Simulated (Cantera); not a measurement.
A closed system holds: 1 mol Si, 4.8 mol NH3, 0.4 mol CO, at 4.28 Torr.

Equilibrium computed with Cantera from the NASA thermochemical tables; the gas is ideal and each condensed phase is pure. Candidate condensed phases: C, C6H6, C7H8, C8H18, H2O, Si, SiC, SiO2, Si2N2O, Si3N4; 151 gas species. Mutual solubility and eutectic melting of coexisting phases are not modelled. The tables' values for SiN are old estimates; treat these amounts as uncertain. Gases not in the tables: Si2H6 and higher silanes. Rates play no part. All values below are at 1550 °C.

Base state: H2 0.715, N2 0.239, SiO 0.0356, H 0.00485, CO 0.00428, Si 0.000776, HCN 7.58e-5, SiH 5.29e-5 (mole fractions); condensed: Si(l) + SiC(s).

Question: What changes in the equilibrium state with this change: Si replaced by Fe?

Answer: 
| species | before | after |
|---|---|---|
| H2 | 0.715 | 0.711 |
| N2 | 0.239 | 0.238 |
| CO | 0.00428 | 0.0396 |
| SiO | 0.0356 | 0 |
| Fe | 0 | 0.00714 |
| Si | 0.000776 | 0 |
| SiH | 5.29e-5 | 0 |
| SiH2 | 2.51e-5 | 0 |
| Si2N | 1.86e-5 | 0 |
| SiN | 1.19e-5 | 0 |
| Si(l), mol | 0.277 | 0 |
| SiC(s), mol | 0.356 | 0 |
| Fe(l), mol | 0 | 0.928 |
Further candidate phases: Fe, Fe(CO)5, FeO, Fe(OH)2, Fe(OH)3, Fe2O3, Fe3O4.
